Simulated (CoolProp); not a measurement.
A single-stage vapour-compression cycle with the fluid: evaporating at 301.15 K (dew point), condensing at 354.15 K (bubble point), superheat 0 K, subcooling 0 K, compressor efficiency 0.7, no pressure losses. The same conditions are run with several fluids, on thermodynamics alone (safety and materials aside).

Model: reference Helmholtz-energy equation of state of each fluid (propylene: Lemmon 2013; R113: Marx 1992; R245ca: Zhou 2016; R1336mzz(E): Akasaka 2023; R1234yf: Lemmon 2022; cyclohexane: Zhou 2014), in CoolProp.

**Question.** Rank propylene, R113, R245ca, R1336mzz(E), R1234yf, cyclohexane by cooling COP, highest first.

**Answer.** cyclohexane (3.31), R113 (3.12), R245ca (2.97), R1336mzz(E) (2.56), propylene (2.13), R1234yf (1.97)

```json
[
 {"fluid": "propylene", "pressure ratio": "3.05", "discharge temperature (K)": "373.0", "refrigerating effect (kJ/kg)": "158", "volumetric capacity (kJ/m³)": "4150"},
 {"fluid": "R113", "pressure ratio": "5.40", "discharge temperature (K)": "354.1", "refrigerating effect (kJ/kg)": "100", "volumetric capacity (kJ/m³)": "387"},
 {"fluid": "R245ca", "pressure ratio": "5.21", "discharge temperature (K)": "354.1", "refrigerating effect (kJ/kg)": "127", "volumetric capacity (kJ/m³)": "795"},
 {"fluid": "R1336mzz(E)", "pressure ratio": "4.54", "discharge temperature (K)": "354.1", "refrigerating effect (kJ/kg)": "73.7", "volumetric capacity (kJ/m³)": "1130"},
 {"fluid": "R1234yf", "pressure ratio": "3.47", "discharge temperature (K)": "359.7", "refrigerating effect (kJ/kg)": "58.1", "volumetric capacity (kJ/m³)": "2400"},
 {"fluid": "cyclohexane", "pressure ratio": "6.87", "discharge temperature (K)": "363.1", "refrigerating effect (kJ/kg)": "285", "volumetric capacity (kJ/m³)": "144"}
]
```

The compression ends wet for: R113; R245ca; R1336mzz(E).
